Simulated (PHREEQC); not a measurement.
Part of a PHREEQC output (ion-association model, wateq4f.dat) (species under 1e-09 mol/kgw left out):

```
Initial solution 1.

-----------------------------Solution composition------------------------------

	Elements           Molality       Moles

	Cl                9.960e-03   9.960e-03
	Fe(2)             9.800e-04   9.800e-04
	N(-3)             4.200e-03   4.200e-03
	Na                8.000e-03   8.000e-03
	S(-2)             4.200e-03   4.200e-03

----------------------------Description of solution----------------------------

                                       pH  =   8.087      Charge balance
                                       pe  =   4.000
                        Activity of water  =   1.000
                 Ionic strength (mol/kgw)  =   1.205e-02
                       Mass of water (kg)  =   1.000e+00
                 Total alkalinity (eq/kg)  =   4.200e-03
                       Temperature (°C)  =  18.00
                  Electrical balance (eq)  =  -1.210e-18
 Percent error, 100*(Cat-|An|)/(Cat+|An|)  =  -0.00
                               Iterations  =   8
                                  Total H  = 1.110334e+02
                                  Total O  = 5.550622e+01

----------------------------Distribution of species----------------------------

                                               Log       Log       Log    mole V
   Species          Molality    Activity  Molality  Activity     Gamma  cm³/mol

   OH-             7.908e-07   7.061e-07    -6.102    -6.151    -0.049     (0)
   H+              9.006e-09   8.180e-09    -8.045    -8.087    -0.042      0.00
   H2O             5.551e+01   9.996e-01     1.744    -0.000     0.000     18.04
Cl            9.960e-03
   Cl-             9.960e-03   8.898e-03    -2.002    -2.051    -0.049     (0)
   FeCl+           4.249e-09   3.814e-09    -8.372    -8.419    -0.047     (0)
Fe(2)         9.800e-04
   Fe(HS)2         8.102e-04   8.125e-04    -3.091    -3.090     0.001     (0)
   Fe(HS)3-        1.693e-04   1.516e-04    -3.771    -3.819    -0.048     (0)
   Fe+2            4.722e-07   3.105e-07    -6.326    -6.508    -0.182     (0)
   FeOH+           7.824e-09   7.023e-09    -8.107    -8.153    -0.047     (0)
   FeCl+           4.249e-09   3.814e-09    -8.372    -8.419    -0.047     (0)
N(-3)         4.200e-03
   NH4+            4.048e-03   3.624e-03    -2.393    -2.441    -0.048     (0)
   NH3             1.521e-04   1.521e-04    -3.818    -3.818     0.000     (0)
Na            8.000e-03
   Na+             8.000e-03   7.172e-03    -2.097    -2.144    -0.047     (0)
S(-2)         4.200e-03
   HS-             1.919e-03   1.713e-03    -2.717    -2.766    -0.049     (0)
   Fe(HS)2         8.102e-04   8.125e-04    -3.091    -3.090     0.001     (0)
   Fe(HS)3-        1.693e-04   1.516e-04    -3.771    -3.819    -0.048     (0)
   H2S             1.529e-04   1.533e-04    -3.816    -3.814     0.001     (0)
   S-2             2.385e-08   1.548e-08    -7.622    -7.810    -0.188     (0)

------------------------------Saturation indices-------------------------------

  Phase               SI** log IAP   log K(291 K,   1 atm)

  FeS(ppt)          2.73     -1.19   -3.92  FeS
  H2(g)           -24.17    -27.29   -3.12  H2
  H2O(g)           -1.70     -0.00    1.70  H2O
  H2S(g)           -2.90     -3.81   -0.92  H2S
  Halite           -5.76     -4.20    1.57  NaCl
  Mackinawite       3.46     -1.19   -4.65  FeS
  NH3(g)           -5.73     -3.82    1.91  NH3
  O2(g)           -37.27    -40.11   -2.84  O2
  Pyrite           30.81     12.13  -18.68  FeS2
  Sulfur           15.36      0.19  -15.17  S

**For a gas, SI = log10(fugacity). Fugacity = pressure * phi / 1 atm.
  For ideal gases, phi = 1.
```

Task: What share of the Fe does its main species hold, and what mean charge does dissolved Fe carry?

Result: Fe(HS)2 holds 83 % of the Fe; over all its species the charge per Fe is -0.17.

Precipitation was switched off in this run. Species that the database lacks are ignored. The polysulfide entries of wateq4f.dat were taken out for this run. Rows of some solids may be left out of the saturation table. The pe isn't typed and stays at its default of 4, so the indices of metals, sulfur and redox gases mean little. Solids whose constants lack an enthalpy keep their 25 °C log K in the table.
